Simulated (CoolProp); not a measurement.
The fluid at 298.15 K and 0.297 MPa (stagnation) flows isentropically through a choked orifice. The same conditions are run with several fluids, on thermodynamics alone (safety and materials aside).

Model: reference Helmholtz-energy equation of state of each fluid (propane: Lemmon 2009; carbonyl sulfide: Lemmon 2006; ethylene: Smukala 2000; R125: Lemmon 2005; CHF3 (R23): Penoncello 2003), in CoolProp.

```tsv
fluid	throat to inlet pressure ratio	mass flux (kg/(m² s))	throat temperature (K)
propane	0.581	809	278.9
carbonyl sulfide	0.553	978	263.4
ethylene	0.553	663	264.1
R125	0.589	1320	283.5
CHF3 (R23)	0.564	1030	270.3
```
